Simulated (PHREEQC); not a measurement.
## Alkaline etch or developer

A solution holds 0.22 mol/kgw TMAH, 6e-05 mol/kgw Na2SiO3 and 0.18 mol/kgw Na2CO3, at 5 °C. Closed to the air; pH follows from the charge balance.

The numbers come from PHREEQC with the ion-association model, wateq4f.dat.

Each row changes one thing in this solution. This is a speciation only: nothing precipitates in the calculation.

```
case                                               pH  ionic strength (mol/kgw)  Na+ (mol/kgw)  H2SiO4-2 (mol/kgw)  H3SiO4- (mol/kgw)  H4SiO4 (mol/kgw)  SI of Quartz (SiO2)
----------------------------------------------  -----  ------------------------  -------------  ------------------  -----------------  ----------------  -------------------
as made                                         13.87                     0.650          0.305             4.64e-5            1.36e-5           1.50e-9                -4.45
diluted 2-fold with water                           …                     0.341          0.161             1.85e-5            1.15e-5           2.74e-9                    …
temperature from 5 to 10 °C                     13.68                     0.630          0.295             4.58e-5            1.42e-5           2.00e-9                -4.41
Na2SiO3 from 6e-05 to 9e-05 mol/kgw             13.87                     0.650          0.305             6.96e-5            2.04e-5           2.25e-9                -4.27
Na2CO3 replaced by NaBr at the same molality    13.90                     0.400          0.180             4.59e-5            1.40e-5           1.64e-9                -4.44
0.027 mol/kgw CsOH added                        13.92                     0.678          0.305             4.76e-5                  …           1.21e-9                -4.54
TMAH replaced by (CH3)4NF at the same molality  11.87                     0.638              …             1.92e-6                  …           6.51e-7                -1.81
Na2CO3 replaced by NaI at the same molality     13.90                     0.400          0.180             4.59e-5            1.40e-5           1.64e-9                -4.44
Na2CO3 replaced by Cs2CO3 at the same molality  13.87                     0.760        9.59e-5             4.66e-5            1.34e-5           1.45e-9                -4.45
```

**Question.** Some entries are withheld; supply them.

**Answer.** 
- diluted 2-fold with water, pH: 13.60
- diluted 2-fold with water, SI of Quartz (SiO2): -4.23
- 0.027 mol/kgw CsOH added, H3SiO4- (mol/kgw): 1.24e-5
- TMAH replaced by (CH3)4NF at the same molality, Na+ (mol/kgw): 0.293
- TMAH replaced by (CH3)4NF at the same molality, H3SiO4- (mol/kgw): 5.74e-5

The ionic strength passes 0.7 mol/kgw, the rough limit of the ion-association models, in Na2CO3 replaced by Cs2CO3 at the same molality. (CH3)4N+ isn't in the database: it is added as a free cation with an ion size of 4 Å. Away from 25 °C the constants follow the database's enthalpies or fits; those with neither stay at their 25 °C values.
